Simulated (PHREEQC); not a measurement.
Part of a PHREEQC output (ion-association model, phreeqc.dat) (species under 1e-09 mol/kgw left out):

```
Initial solution 1.

-----------------------------Solution composition------------------------------

	Elements           Molality       Moles

	Ca                1.300e-03   1.300e-03
	Cl                2.600e-03   2.600e-03
	Mn(2)             1.100e-02   1.100e-02
	N(5)              2.000e-02   2.000e-02
	S(6)              1.100e-02   1.100e-02

----------------------------Description of solution----------------------------

                                       pH  =   1.926      Charge balance
                                       pe  =   4.000
    Specific Conductance (µS/cm,  72°C)  = 15911
                        Density (g/cm³)  =   0.97882
                               Volume (L)  =   1.02477
                        Activity of water  =   0.999
                 Ionic strength (mol/kgw)  =   4.725e-02
                       Mass of water (kg)  =   1.000e+00
                 Total alkalinity (eq/kg)  =  -2.000e-02
                       Temperature (°C)  =  72.00
                  Electrical balance (eq)  =   2.728e-12
 Percent error, 100*(Cat-|An|)/(Cat+|An|)  =   0.00
                               Iterations  =   9
                                  Total H  = 1.110324e+02
                                  Total O  = 5.561022e+01

----------------------------Distribution of species----------------------------

                                               Log       Log       Log    mole V
   Species          Molality    Activity  Molality  Activity     Gamma  cm³/mol

   H+              1.405e-02   1.186e-02    -1.852    -1.926    -0.073      0.00
   H2O             5.551e+01   9.990e-01     1.744    -0.000     0.000     18.45
Ca            1.300e-03
   Ca+2            1.113e-03   4.984e-04    -2.953    -3.302    -0.349    -17.89
   CaSO4           1.510e-04   1.527e-04    -3.821    -3.816     0.005      8.55
   CaHSO4+         3.547e-05   2.869e-05    -4.450    -4.542    -0.092     (0)
Cl            2.600e-03
   Cl-             2.558e-03   2.053e-03    -2.592    -2.688    -0.095     17.96
   MnCl+           4.220e-05   3.436e-05    -4.375    -4.464    -0.089      1.26
   MnCl2           3.046e-08   3.079e-08    -7.516    -7.512     0.005     51.43
Mn(2)         1.100e-02
   Mn+2            8.962e-03   4.108e-03    -2.048    -2.386    -0.339    -19.26
   MnSO4           1.992e-03   2.014e-03    -2.701    -2.696     0.005     10.12
   MnCl+           4.220e-05   3.436e-05    -4.375    -4.464    -0.089      1.26
   Mn(NO3)2        3.727e-06   3.767e-06    -5.429    -5.424     0.005     32.98
   MnCl2           3.046e-08   3.079e-08    -7.516    -7.512     0.005     51.43
N(5)          2.000e-02
   NO3-            1.999e-02   1.588e-02    -1.699    -1.799    -0.100     32.18
   Mn(NO3)2        3.727e-06   3.767e-06    -5.429    -5.424     0.005     32.98
S(6)          1.100e-02
   HSO4-           5.919e-03   4.788e-03    -2.228    -2.320    -0.092     41.63
   SO4-2           2.902e-03   1.270e-03    -2.537    -2.896    -0.359     16.61
   MnSO4           1.992e-03   2.014e-03    -2.701    -2.696     0.005     10.12
   CaSO4           1.510e-04   1.527e-04    -3.821    -3.816     0.005      8.55
   CaHSO4+         3.547e-05   2.869e-05    -4.450    -4.542    -0.092     (0)

------------------------------Saturation indices-------------------------------

  Phase               SI** log IAP   log K(345 K,   1 atm)

  Gypsum           -1.50     -6.20   -4.70  CaSO4:2H2O
  H2(g)           -12.04    -15.18   -3.13  H2
  H2O(g)           -0.48     -0.00    0.48  H2O
  Hausmannite     -34.74     16.25   50.98  Mn3O4
  Manganite       -17.95      7.39   25.34  MnOOH
  O2(g)           -45.83    -48.92   -3.09  O2
  Pyrochroite     -13.74      1.46   15.20  Mn(OH)2
  Pyrolusite      -21.57     13.32   34.88  MnO2:H2O

**For a gas, SI = log10(fugacity). Fugacity = pressure * phi / 1 atm.
  For ideal gases, phi = 1.
```

Q: What share of the S does its main species hold, and what mean charge does dissolved S carry?

A: HSO4- holds 54 % of the S; over all its species the charge per S is -1.06.

This is a speciation only: nothing precipitates in the calculation. Away from 25 °C the constants follow the database's enthalpies or fits; those with neither stay at their 25 °C values. Rows of some solids may be left out of the saturation table. The pe isn't typed and stays at its default of 4, so the indices of metals, sulfur and redox gases mean little. Solids whose constants lack an enthalpy keep their 25 °C log K in the table.
